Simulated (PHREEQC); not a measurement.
Consider water at 25 °C with 2.7 mmol/kgw FeSO4 and 0.64 mmol/kgw CaCl2. Closed to the air; pH follows from the charge balance.

The numbers come from PHREEQC with the ion-association model, phreeqc.dat.

**Question.** Give the saturation index SI = log(IAP/K) of Gypsum (CaSO4:2H2O), Melanterite (FeSO4:7H2O), before anything precipitates. Which could form?

**Answer.** Gypsum -1.70; Melanterite -3.44. All of them are undersaturated. (pH 6.18.)

A positive SI says that a solid can form, not how fast.
